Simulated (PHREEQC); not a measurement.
# Geothermal or formation water: speciation

Model water analysis in mmol/kgw, 60 °C, pH 6.25, pe 2.1:

```csv
constituent,mmol/kgw
Na,110
K,0.144
Ca,1.01
Mg,8.65
Cl,135
S(6),0.666
Alkalinity (meq/kgw),0.00186
Ba,0.02
```

Valence states are taken as typed.

Equilibrium calculation in PHREEQC: ion-association model, wateq4f.dat.

| Item | Result |
|---|---|
| ionic strength | 0.142 mol/kgw |
| charge-balance error | -2.6 % |

```json
[
 {"species": "Cl-", "molality": "0.135", "activity": "0.0976", "log γ": "-0.141"},
 {"species": "Na+", "molality": "0.110", "activity": "0.0822", "log γ": "-0.126"},
 {"species": "Mg+2", "molality": "0.00847", "activity": "0.00295", "log γ": "-0.458"},
 {"species": "Ca+2", "molality": "0.001000", "activity": "0.000330", "log γ": "-0.482"},
 {"species": "SO4-2", "molality": "0.000393", "activity": "0.000121", "log γ": "-0.511"},
 {"species": "MgSO4", "molality": "0.000182", "activity": "0.000188", "log γ": "0.014"},
 {"species": "K+", "molality": "0.000144", "activity": "0.000104", "log γ": "-0.141"},
 {"species": "NaSO4-", "molality": "8.07e-5", "activity": "6.09e-5", "log γ": "-0.122"},
 {"species": "Ba+2", "molality": "1.96e-5", "activity": "6.14e-6", "log γ": "-0.505"},
 {"species": "CaSO4", "molality": "1.03e-5", "activity": "1.07e-5", "log γ": "0.014"},
 {"species": "HCO3-", "molality": "1.78e-6", "activity": "1.34e-6", "log γ": "-0.122"}
]
```

This is a speciation only: nothing precipitates in the calculation. The solution is supersaturated, for example in Barite, so a real one may precipitate; this is no full list. Away from 25 °C the constants follow the database's enthalpies or fits; those with neither stay at their 25 °C values.
